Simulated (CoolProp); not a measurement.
A single-stage vapour-compression cycle with the fluid: evaporating at 237.15 K (dew point), condensing at 275.15 K (bubble point), superheat 5 K, subcooling 5 K, compressor efficiency 0.65, no pressure losses. The same conditions are run with several fluids, on thermodynamics alone (safety and materials aside).

Model: reference Helmholtz-energy equation of state of each fluid (R1234ze(E): Thol 2016; R21: Platzer 1990; R1234yf: Lemmon 2022; carbonyl sulfide: Lemmon 2006; R22: Kamei 1995; R13: Platzer 1990), in CoolProp. The equations of Platzer and Polt are older, rougher fits.

```json
[
 {"fluid": "R1234ze(E)", "cooling COP": "3.61", "pressure ratio": "5.14", "discharge temperature (K)": "301.1", "refrigerating effect (kJ/kg)": "167", "volumetric capacity (kJ/m³)": "437"},
 {"fluid": "R21", "cooling COP": "3.66", "pressure ratio": "6.39", "discharge temperature (K)": "350.6", "refrigerating effect (kJ/kg)": "232", "volumetric capacity (kJ/m³)": "144"},
 {"fluid": "R1234yf", "cooling COP": "3.56", "pressure ratio": "4.49", "discharge temperature (K)": "296.2", "refrigerating effect (kJ/kg)": "147", "volumetric capacity (kJ/m³)": "650"},
 {"fluid": "carbonyl sulfide", "cooling COP": "3.55", "pressure ratio": "3.69", "discharge temperature (K)": "353.0", "refrigerating effect (kJ/kg)": "262", "volumetric capacity (kJ/m³)": "1520"},
 {"fluid": "R22", "cooling COP": "3.58", "pressure ratio": "4.21", "discharge temperature (K)": "332.8", "refrigerating effect (kJ/kg)": "197", "volumetric capacity (kJ/m³)": "1110"},
 {"fluid": "R13", "cooling COP": "3.13", "pressure ratio": "3.00", "discharge temperature (K)": "303.1", "refrigerating effect (kJ/kg)": "90.4", "volumetric capacity (kJ/m³)": "3780"}
]
```
